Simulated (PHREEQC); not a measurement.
Part of a PHREEQC output (ion-association model, phreeqc.dat) (species under 1e-09 mol/kgw left out):

```
Initial solution 1.

-----------------------------Solution composition------------------------------

	Elements           Molality       Moles

	B                 8.600e-05   8.600e-05
	Li                3.600e-03   3.600e-03

----------------------------Description of solution----------------------------

                                       pH  =  10.372      Charge balance
                                       pe  =   4.000
    Specific Conductance (µS/cm,  67°C)  = 1683
                        Density (g/cm³)  =   0.97956
                               Volume (L)  =   1.02096
                        Activity of water  =   1.000
                 Ionic strength (mol/kgw)  =   3.600e-03
                       Mass of water (kg)  =   1.000e+00
                 Total alkalinity (eq/kg)  =   3.600e-03
                       Temperature (°C)  =  67.00
                  Electrical balance (eq)  =  -2.023e-15
 Percent error, 100*(Cat-|An|)/(Cat+|An|)  =  -0.00
                               Iterations  =   9
                                  Total H  = 1.110161e+02
                                  Total O  = 5.550999e+01

----------------------------Distribution of species----------------------------

                                               Log       Log       Log    mole V
   Species          Molality    Activity  Molality  Activity     Gamma  cm³/mol

   OH-             3.517e-03   3.274e-03    -2.454    -2.485    -0.031     -4.10
   H2O             5.551e+01   9.999e-01     1.744    -0.000     0.000     18.39
B             8.600e-05
   H2BO3-          8.308e-05   7.740e-05    -4.080    -4.111    -0.031     (0)
   H3BO3           2.917e-06   2.920e-06    -5.535    -5.535     0.000     41.33
Li            3.600e-03
   Li+             3.600e-03   3.362e-03    -2.444    -2.473    -0.030     -2.31

------------------------------Saturation indices-------------------------------

  Phase               SI** log IAP   log K(340 K,   1 atm)

  H2(g)           -28.92    -32.05   -3.14  H2
  H2O(g)           -0.57     -0.00    0.57  H2O
  O2(g)           -13.31    -16.39   -3.08  O2

**For a gas, SI = log10(fugacity). Fugacity = pressure * phi / 1 atm.
  For ideal gases, phi = 1.
```

### Question
What share of the B does its main species hold, and what mean charge does dissolved B carry?

### Answer
H2BO3- holds 97 % of the B; over all its species the charge per B is -0.97.

This is a speciation only: nothing precipitates in the calculation. Species that the database lacks are ignored. Constants without temperature data keep their 25 °C values here. Rows of some solids may be left out of the saturation table. The pe isn't typed and stays at its default of 4, so the indices of metals, sulfur and redox gases mean little. Solids whose constants lack an enthalpy keep their 25 °C log K in the table.
